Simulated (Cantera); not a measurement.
A freely propagating, adiabatic, planar premixed flame of CH₄ : C₂H₆ : O₂ : N₂ = 1 : 0.14 : 2.71 : 10.2 (molar parts), unburnt at 348 K and 170000 Pa; mixture-averaged transport, grid criteria slope 0.08 and curve 0.16, no radiation.

Model: GRI-Mech 3.0 (53 species, 325 reactions), integrated in Cantera. Burning velocities carry a grid error of a few per cent, more on coarse grids.

Task: What does this change do: inlet temperature 348 to 675 K?

Result: 
| quantity | before | after |
|---|---|---|
| laminar burning velocity | 38.7 cm/s | 141 cm/s |
| thermal thickness | 0.287 mm | 0.201 mm |
| peak x(H₂O₂) | 5.61e-5 | 3.08e-5 |
| peak x(CH₂O) | 0.00126 | 0.00143 |
